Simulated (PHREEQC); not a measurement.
Synthetic water in mmol/kgw, 70 °C, pH 7.77, pe -1.7: Na 71.7; K 26.1; Ca 4.95; Mg 2.72; Cl 97.9; S(6) 6.78; Alkalinity (meq/kgw) 0.224; Zn 0.28; Sr 0.461; Mn(2) 0.0988; Fe(2) 0.0807; Si 0.655.

Valence states are taken as typed.

Model: ion-association model, phreeqc.dat, run in PHREEQC.

```json
{
  "ionic_strength": "0.121 mol/kgw",
  "specific_conductance": "25300 µS/cm",
  "density": "0.983 g/cm³",
  "charge_balance_error": "1.5 %"
}
```

```tsv
species	molality	activity	log γ
Cl-	0.0978	0.0718	-0.134
Na+	0.0711	0.0537	-0.122
K+	0.0256	0.0187	-0.136
Ca+2	0.00445	0.00151	-0.470
SO4-2	0.00441	0.00141	-0.495
Mg+2	0.00206	0.000735	-0.448
MgSO4	0.000648	0.000666	0.012
NaSO4-	0.000641	0.000487	-0.119
H4SiO4	0.000630	0.000648	0.012
CaSO4	0.000494	0.000508	0.012
KSO4-	0.000484	0.000368	-0.119
Sr+2	0.000402	0.000137	-0.466
```

No solid was allowed to form. The solution is supersaturated, for example in Celestite, Quartz (slow to form), so a real one may precipitate; this is no full list. Away from 25 °C the constants follow the database's enthalpies or fits; those with neither stay at their 25 °C values.
